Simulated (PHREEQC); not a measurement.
Part of a PHREEQC output (ion-association model, wateq4f.dat) (species under 1e-09 mol/kgw left out):

```
Initial solution 1.

-----------------------------Solution composition------------------------------

	Elements           Molality       Moles

	B                 3.800e-03   3.800e-03
	F                 1.454e-01   1.454e-01
	N(5)              1.700e-03   1.700e-03
	Si                1.700e-03   1.700e-03

----------------------------Description of solution----------------------------

                                       pH  =   1.869      Charge balance
                                       pe  =   4.000
                        Activity of water  =   0.998
                 Ionic strength (mol/kgw)  =   1.677e-02
                       Mass of water (kg)  =   1.000e+00
                 Total alkalinity (eq/kg)  =  -1.471e-01
                       Temperature (°C)  =  15.00
                  Electrical balance (eq)  =  -2.031e-12
 Percent error, 100*(Cat-|An|)/(Cat+|An|)  =  -0.00
                               Iterations  =  10
                                  Total H  = 1.111414e+02
                                  Total O  = 5.551133e+01

----------------------------Distribution of species----------------------------

                                               Log       Log       Log    mole V
   Species          Molality    Activity  Molality  Activity     Gamma  cm³/mol

   H+              1.507e-02   1.352e-02    -1.822    -1.869    -0.047      0.00
   H2O             5.551e+01   9.979e-01     1.744    -0.001     0.000     18.03
B             3.800e-03
   BF4-            3.784e-03   3.305e-03    -2.422    -2.481    -0.059     (0)
   BF3OH-          1.570e-05   1.371e-05    -4.804    -4.863    -0.059     (0)
   BF2(OH)2-       2.030e-07   1.773e-07    -6.693    -6.751    -0.059     (0)
   H3BO3           1.810e-08   1.817e-08    -7.742    -7.741     0.002     (0)
F             1.454e-01
   HF              7.297e-02   7.325e-02    -1.137    -1.135     0.002     (0)
   H2F2            1.981e-02   1.989e-02    -1.703    -1.701     0.002     (0)
   F-              4.908e-03   4.308e-03    -2.309    -2.366    -0.057     (0)
   BF4-            3.784e-03   3.305e-03    -2.422    -2.481    -0.059     (0)
   SiF6-2          1.700e-03   1.037e-03    -2.770    -2.984    -0.214     (0)
   HF2-            1.260e-03   1.106e-03    -2.900    -2.956    -0.057     (0)
   BF3OH-          1.570e-05   1.371e-05    -4.804    -4.863    -0.059     (0)
   BF2(OH)2-       2.030e-07   1.773e-07    -6.693    -6.751    -0.059     (0)
N(5)          1.700e-03
   NO3-            1.700e-03   1.489e-03    -2.770    -2.827    -0.058     (0)
Si            1.700e-03
   SiF6-2          1.700e-03   1.037e-03    -2.770    -2.984    -0.214     (0)

------------------------------Saturation indices-------------------------------

  Phase               SI** log IAP   log K(288 K,   1 atm)

  Chalcedony       -8.24    -11.91   -3.67  SiO2
  Cristobalite     -8.18    -11.91   -3.73  SiO2
  H2(g)           -11.74    -14.84   -3.11  H2
  H2O(g)           -1.78     -0.00    1.78  H2O
  O2(g)           -63.22    -66.03   -2.81  O2
  Quartz           -7.78    -11.91   -4.13  SiO2
  Silicagel        -8.78    -11.91   -3.13  SiO2
  SiO2(a)          -9.11    -11.91   -2.80  SiO2

**For a gas, SI = log10(fugacity). Fugacity = pressure * phi / 1 atm.
  For ideal gases, phi = 1.
```

Question: What share of the F does its main species hold, and what mean charge does dissolved F carry?

Answer: HF holds 50 % of the F; over all its species the charge per F is -0.09.

Precipitation was switched off in this run. wateq4f.dat counts part of the HF as a dimer, H2F2, which phreeqc.dat doesn't know; its constant is uncertain. SiF6-2 is the database's only silicon fluoride. Real BF4- forms and hydrolyses slowly; the run takes it at equilibrium. Rows of some solids may be left out of the saturation table. The pe isn't typed and stays at its default of 4, so the indices of metals, sulfur and redox gases mean little. Solids whose constants lack an enthalpy keep their 25 °C log K in the table.
